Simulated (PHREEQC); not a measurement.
Predominance of Mn at 25 °C: total Mn 5e-05 mol/kgw, Cl 0.0007, in an inert sodium salt; pH is set by adding NaOH or an inert acid, and the ionic strength runs from 0.10 to 0.25 mol/kgw over the map. No CO2 enters from the air. The second axis is pe, inside the stability field of water, with full redox equilibrium. Only these solids could form: Pyrochroite, Pyrolusite, Manganite, Hausmannite, Bixbyite.  Each point names the form that holds most of the Mn.

Equilibrium calculation in PHREEQC: ion-association model, wateq4f.dat.

**Question.** Which form predominates at each of these points? (1) pH 11, pe 7 (Eh 0.41 V); (2) pH 1, pe 11 (Eh 0.65 V); (3) pH 12, pe -3 (Eh -0.18 V); (4) pH 11, pe 0 (Eh 0.00 V); (5) pH 13, pe -10 (Eh -0.59 V); (6) pH 12, pe -9 (Eh -0.53 V).

**Answer.** (1) Pyrolusite (solid); (2) Mn+2; (3) Hausmannite (solid); (4) Hausmannite (solid); (5) Pyrochroite (solid); (6) Pyrochroite (solid).

Phases and species missing from the database can't appear, and slow reactions may keep a real system off this map.  Bromine and chlorine redox is not in the database.
